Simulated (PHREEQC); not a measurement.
Part of a PHREEQC output (ion-association model, wateq4f.dat) (species under 1e-09 mol/kgw left out):

```
Initial solution 1.

-----------------------------Solution composition------------------------------

	Elements           Molality       Moles

	Cl                3.800e-04   3.800e-04
	F                 8.400e-03   8.400e-03
	K                 3.800e-04   3.800e-04
	Si                1.400e-03   1.400e-03

----------------------------Description of solution----------------------------

                                       pH  =   2.624      Charge balance
                                       pe  =   4.000
                        Activity of water  =   1.000
                 Ionic strength (mol/kgw)  =   3.861e-03
                       Mass of water (kg)  =   1.000e+00
                 Total alkalinity (eq/kg)  =  -8.400e-03
                       Temperature (°C)  =  25.00
                  Electrical balance (eq)  =   1.297e-12
 Percent error, 100*(Cat-|An|)/(Cat+|An|)  =   0.00
                               Iterations  =  13
                                  Total H  = 1.110188e+02
                                  Total O  = 5.550800e+01

----------------------------Distribution of species----------------------------

                                               Log       Log       Log    mole V
   Species          Molality    Activity  Molality  Activity     Gamma  cm³/mol

   H+              2.525e-03   2.374e-03    -2.598    -2.624    -0.027      0.00
   H2O             5.551e+01   9.999e-01     1.744    -0.000     0.000     18.07
Cl            3.800e-04
   Cl-             3.800e-04   3.550e-04    -3.420    -3.450    -0.030     (0)
F             8.400e-03
   HF              2.027e-03   2.029e-03    -2.693    -2.693     0.000     (0)
   SiF6-2          9.553e-04   7.330e-04    -3.020    -3.135    -0.115     (0)
   F-              6.099e-04   5.698e-04    -3.215    -3.244    -0.030     (0)
   H2F2            1.072e-05   1.073e-05    -4.970    -4.969     0.000     (0)
   HF2-            4.748e-06   4.436e-06    -5.323    -5.353    -0.030     (0)
K             3.800e-04
   K+              3.800e-04   3.550e-04    -3.420    -3.450    -0.030     (0)
Si            1.400e-03
   SiF6-2          9.553e-04   7.330e-04    -3.020    -3.135    -0.115     (0)
   H4SiO4          4.447e-04   4.451e-04    -3.352    -3.352     0.000     (0)

------------------------------Saturation indices-------------------------------

  Phase               SI** log IAP   log K(298 K,   1 atm)

  Chalcedony        0.20     -3.35   -3.55  SiO2
  Cristobalite      0.24     -3.35   -3.59  SiO2
  H2(g)           -13.25    -16.40   -3.15  H2
  H2O(g)           -1.51     -0.00    1.51  H2O
  O2(g)           -56.69    -59.58   -2.89  O2
  Quartz            0.63     -3.35   -3.98  SiO2
  Silicagel        -0.33     -3.35   -3.02  SiO2
  SiO2(a)          -0.64     -3.35   -2.71  SiO2

**For a gas, SI = log10(fugacity). Fugacity = pressure * phi / 1 atm.
  For ideal gases, phi = 1.
```

Question: What share of the Si does its main species hold, and what mean charge does dissolved Si carry?

Answer: SiF6-2 holds 68 % of the Si; over all its species the charge per Si is -1.36.

No solid was allowed to form. The solution is supersaturated, for example in Quartz (slow to form), Chalcedony (slow to form), so a real one may precipitate; this is no full list. SiF6-2 is the database's only silicon fluoride. Rows of some solids may be left out of the saturation table. The pe isn't typed and stays at its default of 4, so the indices of metals, sulfur and redox gases mean little.
